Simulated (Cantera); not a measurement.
A perfectly stirred reactor is fed with C2H6 : O2 : N2 = 1 : 2.92 : 11 (molar parts), equivalence ratio 1.2, at 1.01 bar; it is adiabatic with a 650 K inlet, and is followed from long to short residence time, starting on the burning branch (τ in s: 0.045, 0.016, 0.0055, 0.0019, 0.00067, 0.00024, 8.2e-05, 2.9e-05, 1e-05).

Model: GRI-Mech 3.0 (53 species, 325 reactions), integrated in Cantera.

Q: What does this change do: 0.27 parts H2 added?

A: 
| quantity | before | after |
|---|---|---|
| blow-out, bracketed by the residence times tried | burning at 82.0 µs, out at 29.0 µs | burning at 82.0 µs, out at 29.0 µs |
| x(C2H6) at τ = 45.0 ms | 2.83e-7 | 2.94e-7 |
| x(O2) at τ = 45.0 ms | 0.00138 | 0.000806 |
| x(NO) at τ = 45.0 ms | 0.000996 | 0.000778 |
| x(N2O) at τ = 45.0 ms | 6.48e-8 | 4.64e-8 |
| x(H2) at τ = 45.0 ms | 0.0218 | 0.0289 |
| x(C2H6) at τ = 0.670 ms | 1.46e-5 | 1.44e-5 |
| x(O2) at τ = 0.670 ms | 0.00707 | 0.00519 |
| x(NO) at τ = 0.670 ms | 0.000373 | 0.000388 |
| x(N2O) at τ = 0.670 ms | 6.28e-8 | 5.33e-8 |
| x(H2) at τ = 0.670 ms | 0.0259 | 0.0321 |

Q: What does this change do: pressure from 1.01 bar to 0.510 bar?

A: 
```json
[
 {"quantity": "blow-out, bracketed by the residence times tried", "before": "burning at 82.0 µs, out at 29.0 µs", "after": "burning at 82.0 µs, out at 29.0 µs"},
 {"quantity": "x(C2H6) at τ = 45.0 ms", "before": "2.83e-7", "after": "4.65e-7"},
 {"quantity": "x(O2) at τ = 45.0 ms", "before": "0.00138", "after": "0.00249"},
 {"quantity": "x(NO) at τ = 45.0 ms", "before": "0.000996", "after": "0.00104"},
 {"quantity": "x(N2O) at τ = 45.0 ms", "before": "6.48e-8", "after": "4.93e-8"},
 {"quantity": "x(H2) at τ = 45.0 ms", "before": "0.0218", "after": "0.0228"},
 {"quantity": "x(C2H6) at τ = 0.670 ms", "before": "1.46e-5", "after": "2.59e-5"},
 {"quantity": "x(O2) at τ = 0.670 ms", "before": "0.00707", "after": "0.00947"},
 {"quantity": "x(NO) at τ = 0.670 ms", "before": "0.000373", "after": "0.000247"},
 {"quantity": "x(N2O) at τ = 0.670 ms", "before": "6.28e-8", "after": "3.48e-8"},
 {"quantity": "x(H2) at τ = 0.670 ms", "before": "0.0259", "after": "0.0275"}
]
```
